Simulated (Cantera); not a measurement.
Ignition delay

Mixture: 10.1 % C₂H₄, 18.9 % O₂, 71.0 % N₂, at 6.22 atm, adiabatic and at constant pressure. Ignition delay is the time to a rise of 400 K.

Computed with Cantera and GRI-Mech 3.0 (53 species, 325 reactions). GRI-Mech 3.0 was tuned for natural gas; its chemistry of ethylene as a main component is partial and can be far from experiment.

```csv
T0 (K),delay (ms)
1075,21.6
1175,1.66
1275,0.141
1375,0.0219
1475,0.00781
1575,0.00430
1675,0.00283
1775,0.00204
1875,0.00156
```

```json
{
  "apparent activation energy between 1675 and 1875 K": "78 kJ/mol"
}
```
